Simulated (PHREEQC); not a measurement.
Part of a PHREEQC output (ion-association model, wateq4f.dat) (species under 1e-09 mol/kgw left out):

```
Initial solution 1.

-----------------------------Solution composition------------------------------

	Elements           Molality       Moles

	C(4)              1.200e-03   1.200e-03
	Fe(2)             9.600e-03   9.600e-03
	Mg                2.500e-01   2.500e-01
	Na                1.200e-03   1.200e-03
	S(6)              2.596e-01   2.596e-01

----------------------------Description of solution----------------------------

                                       pH  =   7.250      Charge balance
                                       pe  =   4.000
                        Activity of water  =   0.994
                 Ionic strength (mol/kgw)  =   3.841e-01
                       Mass of water (kg)  =   1.000e+00
                 Total alkalinity (eq/kg)  =   1.200e-03
                       Total CO2 (mol/kg)  =   1.200e-03
                       Temperature (°C)  =  35.00
                  Electrical balance (eq)  =  -2.498e-16
 Percent error, 100*(Cat-|An|)/(Cat+|An|)  =  -0.00
                               Iterations  =  38
                                  Total H  = 1.110136e+02
                                  Total O  = 5.654819e+01

----------------------------Distribution of species----------------------------

                                               Log       Log       Log    mole V
   Species          Molality    Activity  Molality  Activity     Gamma  cm³/mol

   OH-             5.586e-07   3.628e-07    -6.253    -6.440    -0.188     (0)
   H+              7.303e-08   5.626e-08    -7.137    -7.250    -0.113      0.00
   H2O             5.551e+01   9.939e-01     1.744    -0.003     0.000     18.12
C(4)          1.200e-03
   HCO3-           7.582e-04   5.332e-04    -3.120    -3.273    -0.153     (0)
   MgHCO3+         2.668e-04   1.775e-04    -3.574    -3.751    -0.177     (0)
   FeHCO3+         8.767e-05   6.368e-05    -4.057    -4.196    -0.139     (0)
   CO2             5.643e-05   6.165e-05    -4.248    -4.210     0.038     (0)
   MgCO3           1.455e-05   1.590e-05    -4.837    -4.799     0.038     (0)
   FeCO3           1.390e-05   1.519e-05    -4.857    -4.818     0.038     (0)
   CO3-2           2.167e-06   5.302e-07    -5.664    -6.276    -0.612     (0)
   NaHCO3          2.099e-07   2.294e-07    -6.678    -6.639     0.038     (0)
   NaCO3-          1.749e-08   1.230e-08    -7.757    -7.910    -0.153     (0)
Fe(2)         9.600e-03
   FeSO4           4.961e-03   5.420e-03    -2.304    -2.266     0.038     (0)
   Fe+2            4.518e-03   1.194e-03    -2.345    -2.923    -0.578     (0)
   FeHCO3+         8.767e-05   6.368e-05    -4.057    -4.196    -0.139     (0)
   FeOH+           1.983e-05   1.375e-05    -4.703    -4.862    -0.159     (0)
   FeCO3           1.390e-05   1.519e-05    -4.857    -4.818     0.038     (0)
   Fe(OH)2         4.389e-09   4.795e-09    -8.358    -8.319     0.038     (0)
   FeHSO4+         2.900e-09   2.107e-09    -8.538    -8.676    -0.139     (0)
Mg            2.500e-01
   MgSO4           1.586e-01   1.733e-01    -0.800    -0.761     0.038     (0)
   Mg+2            9.107e-02   2.695e-02    -1.041    -1.569    -0.529     (0)
   MgHCO3+         2.668e-04   1.775e-04    -3.574    -3.751    -0.177     (0)
   MgCO3           1.455e-05   1.590e-05    -4.837    -4.799     0.038     (0)
   MgOH+           5.692e-06   4.141e-06    -5.245    -5.383    -0.138     (0)
Na            1.200e-03
   Na+             1.076e-03   7.649e-04    -2.968    -3.116    -0.148     (0)
   NaSO4-          1.239e-04   8.716e-05    -3.907    -4.060    -0.153     (0)
   NaHCO3          2.099e-07   2.294e-07    -6.678    -6.639     0.038     (0)
   NaCO3-          1.749e-08   1.230e-08    -7.757    -7.910    -0.153     (0)
S(6)          2.596e-01
   MgSO4           1.586e-01   1.733e-01    -0.800    -0.761     0.038     (0)
   SO4-2           9.587e-02   2.138e-02    -1.018    -1.670    -0.652     (0)
   FeSO4           4.961e-03   5.420e-03    -2.304    -2.266     0.038     (0)
   NaSO4-          1.239e-04   8.716e-05    -3.907    -4.060    -0.153     (0)
   HSO4-           2.158e-07   1.467e-07    -6.666    -6.833    -0.168     (0)
   FeHSO4+         2.900e-09   2.107e-09    -8.538    -8.676    -0.139     (0)

------------------------------Saturation indices-------------------------------

  Phase               SI** log IAP   log K(308 K,   1 atm)

  Brucite          -3.27     12.92   16.20  Mg(OH)2
  CO2(g)           -2.63     -4.21   -1.58  CO2
  Epsomite         -1.18     -3.26   -2.07  MgSO4:7H2O
  H2(g)           -22.50    -25.69   -3.19  H2
  H2O(g)           -1.26     -0.00    1.26  H2O
  Magnesite         0.33     -7.85   -8.18  MgCO3
  Melanterite      -2.51     -4.61   -2.10  FeSO4:7H2O
  Mirabilite       -7.27     -7.93   -0.66  Na2SO4:10H2O
  Nahcolite        -5.93     -6.39   -0.46  NaHCO3
  Natron          -11.60    -12.53   -0.94  Na2CO3:10H2O
  O2(g)           -34.92    -37.88   -2.96  O2
  Siderite          1.75     -9.20  -10.95  FeCO3
  Siderite(d)(3)    1.25     -9.20  -10.45  FeCO3
  Thenardite       -7.71     -7.90   -0.19  Na2SO4
  Thermonatrite   -12.57    -12.51    0.06  Na2CO3:H2O
  Trona           -17.68    -18.90   -1.22  NaHCO3:Na2CO3:2H2O

**For a gas, SI = log10(fugacity). Fugacity = pressure * phi / 1 atm.
  For ideal gases, phi = 1.
```

### Question
What share of the S does its main species hold, and what mean charge does dissolved S carry?

### Answer
MgSO4 holds 61 % of the S; over all its species the charge per S is -0.74.

Precipitation was switched off in this run. The solution is supersaturated, for example in Siderite, Magnesite (slow to form), so a real one may precipitate; this is no full list. Rows of some solids may be left out of the saturation table. The pe isn't typed and stays at its default of 4, so the indices of metals, sulfur and redox gases mean little. Solids whose constants lack an enthalpy keep their 25 °C log K in the table.
